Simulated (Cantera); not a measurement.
Charge: 1 mol SiC, a varied amount of CO₂, 2.9 mol N₂, equilibrated at 650 °C and 0.530 Pa.

Method: chemical equilibrium by Gibbs-energy minimisation in Cantera with the NASA 1993 tables (ideal gas, pure condensed phases). Candidate condensed phases: C, Si, SiC, SiO₂, Si₂N₂O, Si₃N₄; 34 gas species. N₂ is the only nitrogen source here; it is nearly inert below about 1500 K, so the nitride shown seldom forms there in practice. Equilibrium is a limit: real reactors are often held back by kinetics, nucleation or transport.

log p: log10 of the partial pressure in bar; n: condensed amount in mol.

```
n(CO₂) (mol)  log p N₂  log p CO  log p CO₂  n C(graphite)  n Si₂N₂O(s)  n Si₃N₄(s)
------------  --------  --------  ---------  -------------  -----------  ----------
0.011            -5.28    -12.99       <-17           1.01          [?]       0.319
0.039            -5.28    -12.99       <-17           1.04          [?]       0.281
0.066            -5.28    -12.99       <-17           1.07          [?]       0.245
0.094            -5.28    -12.99       <-17           1.09          [?]       0.208
0.12             -5.28    -12.99       <-17           1.12          [?]       0.173
0.15             -5.28    -12.99       <-17           1.15          [?]       0.133
0.18             -5.28    -12.99       <-17           1.18          [?]      0.0933
0.21             -5.28    -12.99       <-17           1.21          [?]      0.0533
0.23             -5.28    -12.99       <-17           1.23          [?]      0.0267
0.26             -5.28     -7.36     -14.22           1.24        0.500           0
0.29             -5.29     -6.77     -13.04           1.21        0.500           0
```

**Question.** Complete the blanks.

**Answer.** 
- 0.011, n Si₂N₂O(s): 0.0220
- 0.039, n Si₂N₂O(s): 0.0780
- 0.066, n Si₂N₂O(s): 0.132
- 0.094, n Si₂N₂O(s): 0.188
- 0.12, n Si₂N₂O(s): 0.240
- 0.15, n Si₂N₂O(s): 0.300
- 0.18, n Si₂N₂O(s): 0.360
- 0.21, n Si₂N₂O(s): 0.420
- 0.23, n Si₂N₂O(s): 0.460
